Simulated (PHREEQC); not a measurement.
Predominance of Mn at 25 °C: total Mn 2e-06 mol/kgw, in an inert sodium salt; pH is set by adding NaOH or an inert acid, and the ionic strength runs from 0.010 to 0.15 mol/kgw over the map. No CO2 enters from the air. The second axis is pe, inside the stability field of water, with full redox equilibrium. The run lets Pyrochroite, Pyrolusite, Manganite, Hausmannite, Bixbyite precipitate or redissolve, and no other solid.  Each point names the form that holds most of the Mn.

Equilibrium calculation in PHREEQC: ion-association model, wateq4f.dat.

Q: Which form predominates at each of these points? (1) pH 1, pe 16 (Eh 0.95 V); (2) pH 7, pe 12 (Eh 0.71 V); (3) pH 13, pe 5 (Eh 0.30 V); (4) pH 13, pe 0 (Eh 0.00 V); (5) pH 3, pe 10 (Eh 0.59 V); (6) pH 13, pe -9 (Eh -0.53 V); (7) pH 13, pe -11 (Eh -0.65 V).

A: (1) Mn+2; (2) Pyrolusite (solid); (3) Pyrolusite (solid); (4) Hausmannite (solid); (5) Mn+2; (6) Pyrochroite (solid); (7) Pyrochroite (solid).

Phases and species missing from the database can't appear, and slow reactions may keep a real system off this map.
